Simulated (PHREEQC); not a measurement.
Part of a PHREEQC output (ion-association model, wateq4f.dat) (species under 1e-09 mol/kgw left out):

```
Initial solution 1.

-----------------------------Solution composition------------------------------

	Elements           Molality       Moles

	C(4)              4.200e-04   4.200e-04
	K                 8.400e-04   8.400e-04

----------------------------Description of solution----------------------------

                                       pH  =   9.633      Charge balance
                                       pe  =   4.000
                        Activity of water  =   1.000
                 Ionic strength (mol/kgw)  =   9.450e-04
                       Mass of water (kg)  =   1.000e+00
                 Total alkalinity (eq/kg)  =   8.400e-04
                       Total CO2 (mol/kg)  =   4.200e-04
                       Temperature (°C)  =  55.00
                  Electrical balance (eq)  =  -2.929e-13
 Percent error, 100*(Cat-|An|)/(Cat+|An|)  =  -0.00
                               Iterations  =   9
                                  Total H  = 1.110131e+02
                                  Total O  = 5.550779e+01

----------------------------Distribution of species----------------------------

                                               Log       Log       Log    mole V
   Species          Molality    Activity  Molality  Activity     Gamma  cm³/mol

   OH-             3.151e-04   3.037e-04    -3.502    -3.518    -0.016     (0)
   H2O             5.551e+01   1.000e+00     1.744    -0.000     0.000     18.28
C(4)          4.200e-04
   HCO3-           3.148e-04   3.036e-04    -3.502    -3.518    -0.016     (0)
   CO3-2           1.050e-04   9.086e-05    -3.979    -4.042    -0.063     (0)
   CO2             1.365e-07   1.366e-07    -6.865    -6.865     0.000     (0)
K             8.400e-04
   K+              8.400e-04   8.096e-04    -3.076    -3.092    -0.016     (0)

------------------------------Saturation indices-------------------------------

  Phase               SI** log IAP   log K(328 K,   1 atm)

  CO2(g)           -5.12     -6.86   -1.75  CO2
  H2(g)           -27.27    -30.53   -3.27  H2
  H2O(g)           -0.80     -0.00    0.80  H2O
  O2(g)           -19.47    -22.51   -3.05  O2

**For a gas, SI = log10(fugacity). Fugacity = pressure * phi / 1 atm.
  For ideal gases, phi = 1.
```

Problem. What share of the C does its main species hold, and what mean charge does dissolved C carry?

Solution. HCO3- holds 75 % of the C; over all its species the charge per C is -1.25.

This is a speciation only: nothing precipitates in the calculation. Complexes and solids missing from the database can't appear. Constants without temperature data keep their 25 °C values here. Rows of some solids may be left out of the saturation table. The pe isn't typed and stays at its default of 4, so the indices of metals, sulfur and redox gases mean little. Solids whose constants lack an enthalpy keep their 25 °C log K in the table.
